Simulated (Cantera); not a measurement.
Source: NASA polynomial tables (part measured, part estimated), evaluated in Cantera. Values are per mole of reaction as written; species without (g) are pure solids or liquids, kept so even where they would boil at 1 bar.

Question: Between 950 and 1200 K, where is each reaction favourable under standard conditions?
- Cr2O3 + 2 NH3(g) ⇌ O3(g) + 2 CrN + 3 H2(g)
- 4 CrN + O2(g) ⇌ 2 Cr2N + 2 NO(g)

Answer: 
- Cr2O3 + 2 NH3(g) ⇌ O3(g) + 2 CrN + 3 H2(g): ΔG° is 891 kJ at 950 K and 822 kJ at 1200 K; it stays positive (K < 1). ΔH° is 1155 kJ and ΔS° 278 J/K at 1200 K.
- 4 CrN + O2(g) ⇌ 2 Cr2N + 2 NO(g): ΔG° is 222 kJ at 950 K and 177 kJ at 1200 K; it stays positive (K < 1). ΔH° is 394 kJ and ΔS° 180 J/K at 1200 K.
